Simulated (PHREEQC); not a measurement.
0.55 g of hydrous ferric oxide (600 m²/g; 0.2 weak and 0.005 strong sites per Fe, Dzombak-Morel constants, diffuse double layer) in 1 kg of water with 0.005 mol/kgw of an inert sodium salt and 1.4e-05 mol/kgw CdCl2 and 0.0002 mol/kgw PbCl2, at 25 °C; the pH is set by adding NaOH or the inert anion's acid. Oxygen is held at 0.21 atm. No CO2 enters from the air. Precipitation was switched off in this run.

The series has 17 steps of pH, from 3 to 9.

Equilibrium calculation in PHREEQC: ion-association model, wateq4f.dat.

Q: Near which pH is half of the Cd sorbed, and on which side is more sorbed?

A: Near pH 7.3, with more sorbed at higher pH.

Q: Near which pH is half of the Pb sorbed, and on which side is more sorbed?

A: Near pH 5.3, with more sorbed at higher pH.

Q: At which pH does the surface charge pass through zero?

A: Near pH 8.5.

The oxide is taken as insoluble; below pH 4 it would dissolve.
